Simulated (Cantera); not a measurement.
Standard-state values (1 bar) from the NASA 1993 polynomials, evaluated with Cantera. Values are per mole of reaction as written; species without (g) are pure solids or liquids, kept so even where they would boil at 1 bar.

Between 300 and 2225 K, where is each reaction favourable under standard conditions?
- 6 B + 3 HF(g) + 3 O₃(g) → 3 HBO₂(g) + B₃O₃F₃(g)


- 6 B + 3 HF(g) + 3 O₃(g) → 3 HBO₂(g) + B₃O₃F₃(g): ΔG° is -3591 kJ at 300 K and -3110 kJ at 2225 K; it stays negative (K > 1). ΔH° is -3715 kJ and ΔS° -272 J/K at 2225 K.
